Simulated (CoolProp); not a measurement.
CHF3 (R23) at 291.43 K and 5.9 MPa is throttled through a valve to 0.833 MPa with no heat exchange. Each further row changes one setting.

Computed with CoolProp (reference Helmholtz-energy equation of state, Penoncello 2003).

```csv
case,temperature change (K),final phase,final density (kg/m³)
as stated,-53.7,"two-phase, vapour fraction 0.434",78.5
outlet pressure 0.25 MPa,-83.1,"two-phase, vapour fraction 0.549",19.8
outlet pressure 1.08 MPa,-46.2,"two-phase, vapour fraction 0.399",109
```
